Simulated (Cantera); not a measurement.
## Dilute partial oxidation

An isothermal, constant-pressure homogeneous reactor starts with C2H4 : O2 : N2 = 0.0072 : 0.0065 : 1 (molar parts), at 925 K and 7.50 bar.

Cantera simulation using GRI-Mech 3.0 (53 species, 325 reactions); the numbers are that mechanism's predictions, not measurements. GRI-Mech 3.0 was tuned for natural gas; its chemistry of ethylene as a main component is partial and can be far from experiment. Below about 1000 K GRI-Mech 3.0 lacks low-temperature oxidation paths.

| t (s) | x C2H4 | x O2 | x CH2 | x H2O2 | x CH3 | x HCO |
|---|---|---|---|---|---|---|
| 5.00e-5 | 0.00710 | 0.00641 | <1e-12 | <1e-12 | <1e-12 | <1e-12 |
| 0.000134 | 0.00710 | 0.00641 | <1e-12 | <1e-12 | <1e-12 | <1e-12 |
| 0.000360 | 0.00710 | 0.00641 | <1e-12 | <1e-12 | <1e-12 | <1e-12 |
| 0.000965 | 0.00710 | 0.00641 | <1e-12 | <1e-12 | <1e-12 | <1e-12 |
| 0.00259 | 0.00710 | 0.00641 | <1e-12 | <1e-12 | <1e-12 | <1e-12 |
| 0.00695 | 0.00710 | 0.00641 | <1e-12 | <1e-12 | <1e-12 | <1e-12 |
| 0.0186 | 0.00710 | 0.00641 | <1e-12 | <1e-12 | <1e-12 | <1e-12 |
| 0.0500 | 0.00710 | 0.00641 | <1e-12 | <1e-12 | <1e-12 | <1e-12 |
| 0.134 | 0.00710 | 0.00641 | <1e-12 | <1e-12 | <1e-12 | <1e-12 |
| 0.360 | 0.00710 | 0.00641 | <1e-12 | <1e-12 | <1e-12 | <1e-12 |
| 0.965 | 0.00710 | 0.00641 | <1e-12 | <1e-12 | <1e-12 | <1e-12 |
| 2.59 | 0.00710 | 0.00641 | <1e-12 | <1e-12 | <1e-12 | <1e-12 |
| 6.95 | 0.00710 | 0.00641 | <1e-12 | 1.08e-11 | 2.65e-12 | <1e-12 |
| 18.6 | 0.00299 | 5.14e-8 | <1e-12 | 6.65e-12 | 3.34e-9 | 1.40e-12 |
| 50.0 | 0.00299 | 7.20e-11 | <1e-12 | <1e-12 | 2.77e-9 | <1e-12 |
x: mole fraction; the columns are a selection and need not sum to one.

Equilibrium at this temperature and pressure: C2H4 3.29e-8, O2 <1e-12, CH2 <1e-12, H2O2 <1e-12, CH3 2.79e-11, HCO <1e-12 (gas phase only).
